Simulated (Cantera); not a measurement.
Input (Python, Cantera) and output of one run.

```python
import numpy as np
import cantera as ct

gas_names = """
    C CCL CCL2 CCL3 CCL4 CH CHCL CHCL3 CH2 CH2CL2 CH3 CH3CL CH4 C2 C2CL2 C2CL4 C2CL6 C2H C2HCL
    C2H2,acetylene C2H2,vinylidene C2H3,vinyl C2H4 C2H5 C2H6 C3 C3H3,propargyl C3H4,allene C3H4,propyne
    C3H4,cyclo- C3H5,allyl C3H6,propylene C3H6,cyclo- C3H7,n-propyl C3H7,i-propyl C3H8 C4 C4H2
    C4H4,1,3-cyclo- C4H6,butadiene C4H6,2-butyne C4H6,cyclo- C4H8,1-butene C4H8,cis2-buten
    C4H8,tr2-butene C4H8,isobutene C4H8,cyclo- C4H9,n-butyl C4H9,i-butyl C4H9,s-butyl C4H9,t-butyl
    C4H10,isobutane C4H10,n-butane C5 C5H6,1,3cyclo- C5H8,cyclo- C5H10,1-pentene C5H10,cyclo-
    C5H11,pentyl C5H11,t-pentyl C5H12,n-pentane C5H12,i-pentane CH3C(CH3)2CH3 C6H2 C6H5,phenyl C6H6
    C6H10,cyclo- C6H12,1-hexene C6H12,cyclo- C6H13,n-hexyl C7H7,benzyl C7H8 C7H14,1-heptene
    C7H15,n-heptyl C7H16,n-heptane C8H8,styrene C8H10,ethylbenz C8H16,1-octene C8H17,n-octyl
    C8H18,isooctane C8H18,n-octane C9H19,n-nonyl C10H8,naphthale C10H21,n-decyl C12H9,o-bipheny
    C12H10,bipheny CL CL2 H HCL H2
""".split()
cond_names = """
    C(gr) C6H6(L) C7H8(L) C8H18(L),n-octa
""".split()


def load(file, names, dense=False):
    # The tables refer to 1 bar. Condensed volumes are neglected.
    table = {s.name: s for s in ct.Species.list_from_file(file)}
    out = []
    for n in names:
        d = dict(table[n].input_data)
        d["thermo"] = dict(d["thermo"], **{"reference-pressure": 1e5})
        if dense:
            d["equation-of-state"] = {"model": "constant-volume", "density": "1e6 g/cm^3"}
        out.append(ct.Species.from_dict(d))
    return out


gas = ct.Solution(thermo="ideal-gas", species=load("nasa_gas.yaml", gas_names))
cond = {s.name: ct.Solution(thermo="fixed-stoichiometry", species=[s], name=s.name)
        for s in load("nasa_condensed.yaml", cond_names, dense=True)}
atoms = {
    'CH3Cl': {'C': 1, 'H': 3, 'CL': 1},
    'CH4': {'C': 1, 'H': 4},
    'H2': {'H': 2},
}
top_T = {'C(gr)': 4500}  # K; cautious upper limits of use, not melting points


def equilibrate(T, P, feed):
    n = {}
    for name, mol in feed.items():
        for a, k in atoms[name].items():
            n[a] = n.get(a, 0.0) + k * mol
    gas.TPX = T, P, n
    mass = sum(n.values()) * gas.mean_molecular_weight
    gas.equilibrate("TP")
    valid = [c for c in cond.values() if c.min_temp <= T <= top_T.get(c.name, c.max_temp)]
    mix = ct.Mixture([(gas, mass / gas.mean_molecular_weight)] + [(c, 0.0) for c in valid])
    mix.T, mix.P = T, P
    mix.equilibrate("TP", solver="vcs", rtol=1e-11, max_steps=5000)
    return mix


results = []
feed = {'CH3Cl': 1, 'CH4': 0.61, 'H2': 0.68}  # mol
T = 3423.15  # K
P = 2.1  # Pa
mix = equilibrate(T, P, feed)
results.append((T, P, feed, dict(zip(mix.species_names, mix.species_moles))))
x = sorted(zip(gas.X, gas.species_names), reverse=True)
print(f"T = {T:g} K  P = {P:g} Pa  gas = {mix.phase_moles(0):.4g} mol")
print("   x: " + "  ".join(f"{s} {v:.3e}" for v, s in x if v > 0.001))
print("   condensed (mol): " + ("  ".join(f"{mix.phase(i).name} {mix.phase_moles(i):.4g}"
      for i in range(1, mix.n_phases) if mix.phase_moles(i) > 1e-12) or "none"))
```

Output:

```
T = 3423.15 K  P = 2.1 Pa  gas = 9.406 mol
   x: H 7.228e-01  C 1.704e-01  CL 1.063e-01
   condensed (mol): none
```

Equilibrium computed with Cantera from the NASA thermochemical tables; the gas is ideal and each condensed phase is pure.
